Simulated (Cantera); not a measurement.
Cantera run, input and output.

```python
import numpy as np
import cantera as ct

gas = ct.Solution("gri30.yaml")
gas.TPX = 1700, 1400000, {'CH4': 1, 'CO2': 1.4, 'H2': 0.18, 'N2': 0.055}
reactor = ct.IdealGasConstPressureReactor(gas, energy="off", clone=False)
net = ct.ReactorNet([reactor])
net.rtol, net.atol = 1e-08, 1e-18
show = ['CH4', 'CO2', 'H2', 'H2O2', 'C2H', 'CH2', 'CH2CO']
times = np.geomspace(1e-06, 2, 15)

steps = ct.SolutionArray(gas, extra=["t"])
rows = []
print(f"{'t/s':>10s}{'T/K':>9s}{'P/Pa':>11s}" + "".join(f"{s:>11s}" for s in show))
for t in times:
    while net.time < t:
        t_next = net.step()
        steps.append(gas.state, t=t_next)
    rows.append([np.interp(t, steps.t, y) for y in (steps.T, steps.P, *steps(*show).X.T)])
    print(f"{t:10.3e}{rows[-1][0]:9.1f}{rows[-1][1]:11.4g}" + "".join(f"{x:11.3e}" for x in rows[-1][2:]))
rate = np.gradient(steps.T, steps.t)
print("integrator steps:", len(steps.t))
if steps.T.max() > steps.T[0] + 200:
    print(f"time of steepest temperature rise: {steps.t[rate.argmax()]:.4e} s")
gas.TPX = 1700, 1400000, {'CH4': 1, 'CO2': 1.4, 'H2': 0.18, 'N2': 0.055}
gas.equilibrate("TP")
print(f"equilibrium (TP): T = {gas.T:.1f} K  " + "  ".join(f"{s} {gas[s].X[0]:.3e}" for s in show))
```

It prints:

```
       t/s      T/K       P/Pa        CH4        CO2         H2       H2O2        C2H        CH2      CH2CO
 1.000e-06   1700.0    1.4e+06  3.794e-01  5.313e-01  6.835e-02  1.730e-15  3.190e-18  9.850e-10  1.407e-13
 2.819e-06   1700.0    1.4e+06  3.792e-01  5.312e-01  6.842e-02  5.793e-15  6.494e-16  5.651e-09  6.425e-12
 7.946e-06   1700.0    1.4e+06  3.787e-01  5.311e-01  6.864e-02  1.069e-14  5.089e-14  1.309e-08  2.006e-10
 2.240e-05   1700.0    1.4e+06  3.771e-01  5.308e-01  6.933e-02  1.451e-14  1.467e-12  1.883e-08  3.052e-09
 6.314e-05   1700.0    1.4e+06  3.724e-01  5.294e-01  7.182e-02  2.283e-14  3.683e-11  2.858e-08  3.721e-08
 1.780e-04   1700.0    1.4e+06  3.582e-01  5.231e-01  8.117e-02  3.894e-14  6.439e-10  3.422e-08  3.395e-07
 5.017e-04   1700.0    1.4e+06  3.216e-01  5.016e-01  1.080e-01  8.207e-14  4.830e-09  3.021e-08  2.092e-06
 1.414e-03   1700.0    1.4e+06  2.505e-01  4.435e-01  1.534e-01  2.541e-13  1.602e-08  2.596e-08  9.998e-06
 3.986e-03   1700.0    1.4e+06  1.536e-01  3.244e-01  1.760e-01  1.041e-12  3.198e-08  2.984e-08  3.463e-05
 1.124e-02   1700.0    1.4e+06  7.083e-02  1.771e-01  1.625e-01  3.323e-12  4.875e-08  4.145e-08  7.803e-05
 3.168e-02   1700.0    1.4e+06  4.718e-02  1.167e-01  1.869e-01  3.167e-12  4.149e-08  3.176e-08  6.578e-05
 8.929e-02   1700.0    1.4e+06  4.758e-02  8.662e-02  2.343e-01  1.591e-12  2.213e-08  1.612e-08  3.184e-05
 2.517e-01   1700.0    1.4e+06  4.178e-02  5.844e-02  2.909e-01  6.933e-13  8.510e-09  7.218e-09  1.223e-05
 7.095e-01   1700.0    1.4e+06  2.773e-02  3.864e-02  3.441e-01  3.103e-13  2.145e-09  3.059e-09  4.270e-06
 2.000e+00   1700.0    1.4e+06  1.188e-02  2.788e-02  3.831e-01  1.693e-13  2.743e-10  1.045e-09  1.291e-06
integrator steps: 1653
equilibrium (TP): T = 1700.0 K  CH4 5.304e-05  CO2 2.270e-02  H2 4.066e-01  H2O2 1.169e-13  C2H 4.608e-15  CH2 4.291e-12  CH2CO 4.995e-09
```

Cantera simulation using GRI-Mech 3.0 (53 species, 325 reactions); the numbers are that mechanism's predictions, not measurements. The pressure lies above the range GRI-Mech 3.0 was tuned for (to about 10 atm).
